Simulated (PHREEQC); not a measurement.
Part of a PHREEQC output (ion-association model, wateq4f.dat) (species under 1e-09 mol/kgw left out):

```
Initial solution 1.

-----------------------------Solution composition------------------------------

	Elements           Molality       Moles

	Cu(2)             7.000e-03   7.000e-03
	N(5)              4.700e-05   4.700e-05
	Na                3.600e-03   3.600e-03
	S(6)              8.800e-03   8.800e-03

----------------------------Description of solution----------------------------

                                       pH  =   4.497      Charge balance
                                       pe  =   4.000
                        Activity of water  =   1.000
                 Ionic strength (mol/kgw)  =   2.496e-02
                       Mass of water (kg)  =   1.000e+00
                 Total alkalinity (eq/kg)  =  -4.700e-05
                       Temperature (°C)  =  25.00
                  Electrical balance (eq)  =   1.210e-10
 Percent error, 100*(Cat-|An|)/(Cat+|An|)  =   0.00
                               Iterations  =   8
                                  Total H  = 1.110125e+02
                                  Total O  = 5.554156e+01

----------------------------Distribution of species----------------------------

                                               Log       Log       Log    mole V
   Species          Molality    Activity  Molality  Activity     Gamma  cm³/mol

   H+              3.614e-05   3.185e-05    -4.442    -4.497    -0.055      0.00
   H2O             5.551e+01   9.997e-01     1.744    -0.000     0.000     18.07
Cu(2)         7.000e-03
   Cu+2            4.915e-03   2.791e-03    -2.308    -2.554    -0.246     (0)
   CuSO4           2.082e-03   2.094e-03    -2.681    -2.679     0.002     (0)
   CuOH+           1.022e-06   8.761e-07    -5.991    -6.057    -0.067     (0)
   Cu2(OH)2+2      6.155e-07   3.359e-07    -6.211    -6.474    -0.263     (0)
   Cu(OH)2         5.713e-08   5.746e-08    -7.243    -7.241     0.002     (0)
N(5)          4.700e-05
   NO3-            4.700e-05   4.003e-05    -4.328    -4.398    -0.070     (0)
Na            3.600e-03
   Na+             3.535e-03   3.045e-03    -2.452    -2.516    -0.065     (0)
   NaSO4-          6.482e-05   5.608e-05    -4.188    -4.251    -0.063     (0)
S(6)          8.800e-03
   SO4-2           6.640e-03   3.675e-03    -2.178    -2.435    -0.257     (0)
   CuSO4           2.082e-03   2.094e-03    -2.681    -2.679     0.002     (0)
   NaSO4-          6.482e-05   5.608e-05    -4.188    -4.251    -0.063     (0)
   HSO4-           1.323e-05   1.138e-05    -4.879    -4.944    -0.065     (0)

------------------------------Saturation indices-------------------------------

  Phase               SI** log IAP   log K(298 K,   1 atm)

  Antlerite        -0.40      7.89    8.29  Cu3(OH)4SO4
  Brochantite      -1.01     14.33   15.34  Cu4(OH)6SO4
  Chalcanthite     -2.35     -4.99   -2.64  CuSO4:5H2O
  Cu(OH)2          -2.20      6.44    8.64  Cu(OH)2
  Cu2(OH)3NO3      -5.26      3.98    9.24  Cu2(OH)3NO3
  CuOCuSO4        -10.08      1.45   11.53  CuO:CuSO4
  CuSO4            -8.00     -4.99    3.01  CuSO4
  H2(g)           -16.99    -20.14   -3.15  H2
  H2O(g)           -1.51     -0.00    1.51  H2O
  Langite          -2.46     14.33   16.79  Cu4(OH)6SO4:H2O
  Mirabilite       -6.35     -7.47   -1.11  Na2SO4:10H2O
  O2(g)           -49.20    -52.09   -2.89  O2
  Tenorite         -1.18      6.44    7.62  CuO
  Thenardite       -7.29     -7.47   -0.18  Na2SO4

**For a gas, SI = log10(fugacity). Fugacity = pressure * phi / 1 atm.
  For ideal gases, phi = 1.
```

Problem. What share of the Cu does its main species hold, and what mean charge does dissolved Cu carry?

Solution. Cu+2 holds 70 % of the Cu; over all its species the charge per Cu is 1.40.

Precipitation was switched off in this run. Rows of some solids may be left out of the saturation table. The pe isn't typed and stays at its default of 4, so the indices of metals, sulfur and redox gases mean little.
